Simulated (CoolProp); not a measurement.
A single-stage vapour-compression cycle with the fluid: evaporating at 325.15 K (dew point), condensing at 359.15 K (bubble point), superheat 0 K, subcooling 2 K, compressor efficiency 0.75, no pressure losses. The same conditions are run with several fluids, on thermodynamics alone (safety and materials aside).

The numbers come from the reference Helmholtz-energy equation of state of each fluid (R1336mzz(Z): McLinden 2020; R236EA: Rui 2013; n-butane: Bücker 2006; 1-butene: Lemmon 2005; cyclohexane: Zhou 2014; c-C4F8 (RC318): Platzer 1990) in CoolProp. The equations of Platzer and Polt are older, rougher fits.

```
fluid           cooling COP  pressure ratio  discharge temperature (K)  refrigerating effect (kJ/kg)  volumetric capacity (kJ/m³)
--------------  -----------  --------------  -------------------------  ----------------------------  ---------------------------
R1336mzz(Z)            5.95               ?                      359.2                           113                            ?
R236EA                 5.62            2.39                      359.1                             ?                         3020
n-butane               5.84            2.20                      359.2                             ?                         3140
1-butene               5.86            2.16                      361.3                           245                            ?
cyclohexane               ?               ?                      359.2                           309                          383
c-C4F8 (RC318)            ?            2.24                      359.1                          50.6                         3120
```

Task: Fill in the missing entries.

Result: 
- R1336mzz(Z), pressure ratio: 2.63
- R1336mzz(Z), volumetric capacity (kJ/m³): 1430
- R236EA, refrigerating effect (kJ/kg): 96.6
- n-butane, refrigerating effect (kJ/kg): 244
- 1-butene, volumetric capacity (kJ/m³): 3720
- cyclohexane, cooling COP: 6.47
- cyclohexane, pressure ratio: 3.03
- c-C4F8 (RC318), cooling COP: 4.71

The compression ends wet for: R1336mzz(Z); R236EA; n-butane; c-C4F8 (RC318).
